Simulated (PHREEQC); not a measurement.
Part of a PHREEQC output (ion-association model, wateq4f.dat) (species under 1e-09 mol/kgw left out):

```
Initial solution 1.

-----------------------------Solution composition------------------------------

	Elements           Molality       Moles

	N(-3)             1.500e-01   1.500e-01
	S(6)              1.500e-01   1.500e-01

----------------------------Description of solution----------------------------

                                       pH  =   1.289      Charge balance
                                       pe  =   4.000
                        Activity of water  =   0.994
                 Ionic strength (mol/kgw)  =   2.389e-01
                       Mass of water (kg)  =   1.000e+00
                 Total alkalinity (eq/kg)  =  -1.500e-01
                       Temperature (°C)  =  25.00
                  Electrical balance (eq)  =  -8.592e-14
 Percent error, 100*(Cat-|An|)/(Cat+|An|)  =  -0.00
                               Iterations  =   8
                                  Total H  = 1.117624e+02
                                  Total O  = 5.610622e+01

----------------------------Distribution of species----------------------------

                                               Log       Log       Log    mole V
   Species          Molality    Activity  Molality  Activity     Gamma  cm³/mol

   H+              6.507e-02   5.145e-02    -1.187    -1.289    -0.102      0.00
   H2O             5.551e+01   9.941e-01     1.744    -0.003     0.000     18.07
N(-3)         1.500e-01
   NH4+            1.294e-01   9.571e-02    -0.888    -1.019    -0.131     (0)
   NH4SO4-         2.062e-02   1.500e-02    -1.686    -1.824    -0.138     (0)
   NH3             1.060e-09   1.060e-09    -8.975    -8.975     0.000     (0)
S(6)          1.500e-01
   HSO4-           8.493e-02   6.086e-02    -1.071    -1.216    -0.145     (0)
   SO4-2           4.444e-02   1.217e-02    -1.352    -1.915    -0.563     (0)
   NH4SO4-         2.062e-02   1.500e-02    -1.686    -1.824    -0.138     (0)

------------------------------Saturation indices-------------------------------

  Phase               SI** log IAP   log K(298 K,   1 atm)

  H2(g)           -10.58    -13.73   -3.15  H2
  H2O(g)           -1.51     -0.00    1.51  H2O
  NH3(g)          -10.74     -8.97    1.77  NH3
  O2(g)           -62.04    -64.93   -2.89  O2

**For a gas, SI = log10(fugacity). Fugacity = pressure * phi / 1 atm.
  For ideal gases, phi = 1.
```

### Question
What share of the S does its main species hold, and what mean charge does dissolved S carry?

### Answer
HSO4- holds 57 % of the S; over all its species the charge per S is -1.30.

This is a speciation only: nothing precipitates in the calculation. Rows of some solids may be left out of the saturation table. The pe isn't typed and stays at its default of 4, so the indices of metals, sulfur and redox gases mean little.
